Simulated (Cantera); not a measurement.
Input (Python, Cantera) and output of one run.

```python
import numpy as np
import cantera as ct

gas_names = """
    F FO FO2 F2 F2O FS2F,fluorodisu H HF HOF HO2 HSO3F H2 H2F2 H2O H2O2 H2S H2SO4 H3F3 H4F4 H5F5 H6F6
    H7F7 O OH O2 O3 S SF SF2 SF3 SF4 SF5 SF6 SH SO SOF2 SO2 SO2F2 SO3 S2 S2F2,thiothiony S2O S8
""".split()
cond_names = """
    H2O(s) H2O(L) H2SO4(L) S(cr1) S(cr2) S(L)
""".split()


# ... load() reads the species with a 1 bar reference pressure and builds the phases ...
atoms = {
    'SF6': {'S': 1, 'F': 6},
    'SO2': {'S': 1, 'O': 2},
    'H2': {'H': 2},
}
top_T = {}  # K; cautious upper limits of use, not melting points


# ... equilibrate(T, P, feed) seeds the gas with the atoms and calls Mixture.equilibrate('TP', solver="vcs", rtol=1e-11, max_steps=5000) ...
results = []
feed = {'SF6': 1, 'SO2': 0.46, 'H2': 0.22}  # mol
T = 2650  # K
P = 1000  # Pa
mix = equilibrate(T, P, feed)
results.append((T, P, feed, dict(zip(mix.species_names, mix.species_moles))))
x = sorted(zip(gas.X, gas.species_names), reverse=True)
print(f"T = {T:g} K  P = {P:g} Pa  gas = {mix.phase_moles(0):.4g} mol")
print("   x: " + "  ".join(f"{s} {v:.3e}" for v, s in x if v > 1e-05))
print("   condensed (mol): " + ("  ".join(f"{mix.phase(i).name} {mix.phase_moles(i):.4g}"
      for i in range(1, mix.n_phases) if mix.phase_moles(i) > 1e-12) or "none"))
```

Output:

```
T = 2650 K  P = 1000 Pa  gas = 7.417 mol
   x: F 7.437e-01  SO 7.702e-02  S 7.694e-02  HF 5.926e-02  SO2 1.822e-02  S2 9.380e-03  O 8.715e-03  SF 5.577e-03  O2 8.959e-04  SF2 2.004e-04  S2O 5.491e-05  H 5.288e-05
   condensed (mol): none
```

These are equilibrium values from Cantera (NASA tables, ideal gas, pure condensed phases), not measurements of a reactor.
